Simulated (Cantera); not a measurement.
Cantera with NASA thermochemical tables; ideal gases at 1 bar, condensed phases pure. Values are per mole of reaction as written; species without (g) are pure solids or liquids, kept so even where they would boil at 1 bar.

3 MgO + N₂O(g) = 3 Mg(g) + 2 NO₂(g), with ΔH° = 2231.8 kJ and ΔS° = 625.4 J/K at 300 K.

How far is the shortcut ΔG° ≈ ΔH°(300 K) − T·ΔS°(300 K) from the full temperature-dependent value at 2525, 2550, 2575, 2600, 2625, 2650 K?


```json
[
 {"T (K)": "2525", "shortcut (kJ)": "652.7", "full (kJ)": "762.2", "difference (kJ)": "-109.5", "difference in log10 K": "2.26"},
 {"T (K)": "2550", "shortcut (kJ)": "637.1", "full (kJ)": "748.6", "difference (kJ)": "-111.5", "difference in log10 K": "2.28"},
 {"T (K)": "2575", "shortcut (kJ)": "621.5", "full (kJ)": "735.0", "difference (kJ)": "-113.6", "difference in log10 K": "2.30"},
 {"T (K)": "2600", "shortcut (kJ)": "605.8", "full (kJ)": "721.5", "difference (kJ)": "-115.7", "difference in log10 K": "2.32"},
 {"T (K)": "2625", "shortcut (kJ)": "590.2", "full (kJ)": "707.9", "difference (kJ)": "-117.7", "difference in log10 K": "2.34"},
 {"T (K)": "2650", "shortcut (kJ)": "574.6", "full (kJ)": "694.4", "difference (kJ)": "-119.8", "difference in log10 K": "2.36"}
]
```
The shortcut ignores the heat-capacity change of the reaction.
